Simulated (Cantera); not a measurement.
**Reactions in the system Ba-N-O**

Standard-state values (1 bar) from the NASA 1993 polynomials, evaluated with Cantera. Values are per mole of reaction as written; species without (g) are pure solids or liquids, kept so even where they would boil at 1 bar.

4 BaO + N₂(g) = 4 Ba + 2 NO₂(g)

```tsv
T (K)	ΔH° (kJ)	ΔS° (J/K)	ΔG° (kJ)	log10 K	condensed phases
300	2260.8	249.7	2185.9	-380.59	BaO(s), Ba(s)
1323	2282.5	259.6	1939.0	-76.56	BaO(s), Ba(l)
1348	2282.5	259.6	1932.6	-74.88	BaO(s), Ba(l)
1373	2282.4	259.5	1926.1	-73.27	BaO(s), Ba(l)
1398	2282.3	259.5	1919.6	-71.72	BaO(s), Ba(l)
1423	2282.2	259.4	1913.1	-70.22	BaO(s), Ba(l)
1448	2282.1	259.3	1906.6	-68.78	BaO(s), Ba(l)
1473	2282.0	259.2	1900.1	-67.38	BaO(s), Ba(l)
1498	2281.8	259.1	1893.7	-66.03	BaO(s), Ba(l)
1523	2281.7	259.0	1887.2	-64.72	BaO(s), Ba(l)
```

BaO + NO(g) = NO₂(g) + Ba

| T (K) | ΔH° (kJ) | ΔS° (J/K) | ΔG° (kJ) | log10 K | condensed phases |
|---|---|---|---|---|---|
| 300 | 491.0 | 19.6 | 485.1 | -84.47 | BaO(s), Ba(s) |
| 1323 | 496.2 | 21.0 | 468.5 | -18.50 | BaO(s), Ba(l) |
| 1348 | 496.2 | 21.0 | 468.0 | -18.13 | BaO(s), Ba(l) |
| 1373 | 496.2 | 21.0 | 467.5 | -17.78 | BaO(s), Ba(l) |
| 1398 | 496.2 | 21.0 | 466.9 | -17.45 | BaO(s), Ba(l) |
| 1423 | 496.2 | 21.0 | 466.4 | -17.12 | BaO(s), Ba(l) |
| 1448 | 496.2 | 21.0 | 465.9 | -16.81 | BaO(s), Ba(l) |
| 1473 | 496.2 | 21.0 | 465.4 | -16.50 | BaO(s), Ba(l) |
| 1498 | 496.2 | 21.0 | 464.8 | -16.21 | BaO(s), Ba(l) |
| 1523 | 496.2 | 20.9 | 464.3 | -15.92 | BaO(s), Ba(l) |
